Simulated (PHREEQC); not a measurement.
PHREEQC input (ion-association model, phreeqc.dat):

```
SOLUTION 1
  temp 20
  units mol/kgw
  pH 7 charge
  S(6) 0.0091
  Fe(2) 0.0091
  Cl 0.206
  Na 0.026
END
```

Output (species under 1e-10 mol/kgw left out):

```
Initial solution 1.

-----------------------------Solution composition------------------------------

	Elements           Molality       Moles

	Cl                2.060e-01   2.060e-01
	Fe(2)             9.100e-03   9.100e-03
	Na                2.600e-02   2.600e-02
	S(6)              9.100e-03   9.100e-03

----------------------------Description of solution----------------------------

                                       pH  =   0.863      Charge balance
                                       pe  =   4.000
    Specific Conductance (µS/cm,  20°C)  = 54529
                        Density (g/cm³)  =   1.00377
                               Volume (L)  =   1.00567
                        Activity of water  =   0.993
                 Ionic strength (mol/kgw)  =   2.252e-01
                       Mass of water (kg)  =   1.000e+00
                 Total alkalinity (eq/kg)  =  -1.800e-01
                       Temperature (°C)  =  20.00
                  Electrical balance (eq)  =  -1.133e-13
 Percent error, 100*(Cat-|An|)/(Cat+|An|)  =  -0.00
                               Iterations  =   8
                                  Total H  = 1.111924e+02
                                  Total O  = 5.554262e+01

----------------------------Distribution of species----------------------------

                                               Log       Log       Log    mole V
   Species          Molality    Activity  Molality  Activity     Gamma  cm³/mol

   H+              1.727e-01   1.372e-01    -0.763    -0.863    -0.100      0.00
   H2O             5.551e+01   9.928e-01     1.744    -0.003     0.000     18.05
Cl            2.060e-01
   Cl-             2.053e-01   1.455e-01    -0.688    -0.837    -0.150     18.30
   FeCl+           6.901e-04   5.133e-04    -3.161    -3.290    -0.129     (0)
Fe(2)         9.100e-03
   Fe+2            8.019e-03   2.556e-03    -2.096    -2.593    -0.497    -21.56
   FeCl+           6.901e-04   5.133e-04    -3.161    -3.290    -0.129     (0)
   FeHSO4+         2.180e-04   1.621e-04    -3.662    -3.790    -0.129     (0)
   FeSO4           1.731e-04   1.823e-04    -3.762    -3.739     0.023     24.60
Na            2.600e-02
   Na+             2.594e-02   1.931e-02    -1.586    -1.714    -0.128     -1.16
   NaSO4-          5.570e-05   4.125e-05    -4.254    -4.385    -0.130     17.88
S(6)          9.100e-03
   HSO4-           7.094e-03   5.276e-03    -2.149    -2.278    -0.129     40.29
   SO4-2           1.559e-03   4.403e-04    -2.807    -3.356    -0.549     15.39
   FeHSO4+         2.180e-04   1.621e-04    -3.662    -3.790    -0.129     (0)
   FeSO4           1.731e-04   1.823e-04    -3.762    -3.739     0.023     24.60
   NaSO4-          5.570e-05   4.125e-05    -4.254    -4.385    -0.130     17.88

------------------------------Saturation indices-------------------------------

  Phase               SI** log IAP   log K(293 K,   1 atm)

  H2(g)            -9.77    -12.85   -3.09  H2
  H2O(g)           -1.64     -0.00    1.63  H2O
  Halite           -4.12     -2.55    1.57  NaCl
  Melanterite      -3.70     -5.97   -2.27  FeSO4:7H2O
  O2(g)           -65.47    -68.32   -2.85  O2

**For a gas, SI = log10(fugacity). Fugacity = pressure * phi / 1 atm.
  For ideal gases, phi = 1.
```

This is a speciation only: nothing precipitates in the calculation. Species that the database lacks are ignored. Rows of some solids may be left out of the saturation table. The pe isn't typed and stays at its default of 4, so the indices of metals, sulfur and redox gases mean little.
